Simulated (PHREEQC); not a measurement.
0.029 g of hydrous ferric oxide (600 m²/g; 0.2 weak and 0.005 strong sites per Fe, Dzombak-Morel constants, diffuse double layer) in 1 kg of water with 0.01 mol/kgw of an inert sodium salt and 3.2e-07 mol/kgw Na2HAsO4, 5e-07 mol/kgw CaCl2 and 1.5e-07 mol/kgw NaAsO2, at 25 °C; the pH is set by adding NaOH or the inert anion's acid. The system is closed to oxygen. The system is closed to CO2. Precipitation was switched off in this run.

Base run: PHREEQC, ion-association model, wateq4f.dat. Each further column changes one thing. The table gives As sorbed (%).

```json
[
 {"pH": "3", "base": "84.5", "no electrostatic term (-no_edl)": "41.6", "background salt from 0.01 to 0.001 mol/kgw": "92.4", "oxide from 0.029 to 0.15 g/kgw": "96.0"},
 {"pH": "4", "base": "93.9", "no electrostatic term (-no_edl)": "43.5", "background salt from 0.01 to 0.001 mol/kgw": "95.9", "oxide from 0.029 to 0.15 g/kgw": "98.7"},
 {"pH": "5", "base": "95.9", "no electrostatic term (-no_edl)": "47.8", "background salt from 0.01 to 0.001 mol/kgw": "96.5", "oxide from 0.029 to 0.15 g/kgw": "99.2"},
 {"pH": "6", "base": "96.5", "no electrostatic term (-no_edl)": "68.8", "background salt from 0.01 to 0.001 mol/kgw": "96.6", "oxide from 0.029 to 0.15 g/kgw": "99.3"},
 {"pH": "7", "base": "96.5", "no electrostatic term (-no_edl)": "90.8", "background salt from 0.01 to 0.001 mol/kgw": "96.6", "oxide from 0.029 to 0.15 g/kgw": "99.3"},
 {"pH": "8", "base": "96.1", "no electrostatic term (-no_edl)": "96.0", "background salt from 0.01 to 0.001 mol/kgw": "96.2", "oxide from 0.029 to 0.15 g/kgw": "99.2"},
 {"pH": "9", "base": "84.5", "no electrostatic term (-no_edl)": "91.0", "background salt from 0.01 to 0.001 mol/kgw": "84.6", "oxide from 0.029 to 0.15 g/kgw": "96.8"},
 {"pH": "10", "base": "1.0", "no electrostatic term (-no_edl)": "59.2", "background salt from 0.01 to 0.001 mol/kgw": "0.0", "oxide from 0.029 to 0.15 g/kgw": "49.1"},
 {"pH": "11", "base": "0.0", "no electrostatic term (-no_edl)": "54.1", "background salt from 0.01 to 0.001 mol/kgw": "0.0", "oxide from 0.029 to 0.15 g/kgw": "0.0"}
]
```

The database has no arsenate complexes of Ca. The oxide is taken as insoluble; below pH 4 it would dissolve.
